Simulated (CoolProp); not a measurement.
The fluid at 293.15 K and 0.136 MPa flows at 21 m/s in a round tube of 50 mm bore and 0.25 µm roughness, fully developed (64/Re and Nu = 3.66 if laminar; Colebrook and Gnielinski if turbulent). The same conditions are run with several fluids, on thermodynamics alone (safety and materials aside).

The numbers come from the reference Helmholtz-energy equation of state of each fluid (R227EA: Lemmon 2016; CHF3 (R23): Penoncello 2003; R143a: Lemmon and Jacobsen 2000; C2F6 (R116): Lemmon 2006; CH2F2 (R32): Tillner-Roth 1997) in CoolProp.

Q: Rank R227EA, CHF3 (R23), R143a, C2F6 (R116), CH2F2 (R32) by Reynolds number, highest first.

A: R227EA (914000), C2F6 (R116) (591000), R143a (461000), CHF3 (R23) (283000), CH2F2 (R32) (236000)

| fluid | Darcy friction factor | pressure drop (Pa/m) | heat-transfer coefficient (W/(m² K)) | mass flow (kg/h) |
|---|---|---|---|---|
| R227EA | 0.0119 | 520 | 279 | 1470 |
| CHF3 (R23) | 0.0147 | 256 | 120 | 586 |
| R143a | 0.0134 | 284 | 178 | 713 |
| C2F6 (R116) | 0.0128 | 443 | 223 | 1160 |
| CH2F2 (R32) | 0.0152 | 198 | 106 | 439 |

Transport values come from each fluid's own correlations; those of R227EA, R143a, C2F6 (R116), CH2F2 (R32) are estimates that may be off by 10 % or more.
